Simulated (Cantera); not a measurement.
Input: 1 mol CCl₄, 0.15 mol HCl, equilibrated at 43.0 mbar.

Equilibrium computed with Cantera from the NASA thermochemical tables; the gas is ideal and each condensed phase is pure. Candidate condensed phases: C, C₆H₆, C₇H₈, C₈H₁₈; 91 gas species. The tables' values for CCl are old estimates; treat these amounts as uncertain. Rates play no part. All values below are at 2750 °C.

Base state: Cl 0.953, HCl 0.0235, H 0.0112, C₃ 0.00925, C 0.00146, C₂ 0.000944, Cl₂ 0.000394, H₂ 0.000188 (mole fractions); condensed: C(graphite).

### Question
What changes in the equilibrium state with this change: pressure from 43.0 mbar to 6.00 mbar?

### Answer
```
species             before     after
----------------  --------  --------
Cl                   0.953     0.888
C₃                 0.00925    0.0617
H                   0.0112    0.0250
HCl                 0.0235   0.00682
C                  0.00146    0.0102
C₂Cl₂              1.84e-5   2.13e-6
Cl₂               0.000394   4.78e-5
C₂                0.000944   0.00645
C₄                 3.34e-5  0.000217
C₅                0.000181   0.00115
C(graphite), mol     0.861         0
```

### Question
What changes in the equilibrium state with this change: HCl from 0.15 to 0.33 mol?

### Answer
| species | before | after |
|---|---|---|
| Cl | 0.953 | 0.915 |
| HCl | 0.0235 | 0.0477 |
| H | 0.0112 | 0.0236 |
| H₂ | 0.000188 | 0.000837 |
| C₂H₂ (acetylene) | 1.25e-5 | 5.56e-5 |
| C(graphite), mol | 0.861 | 0.851 |
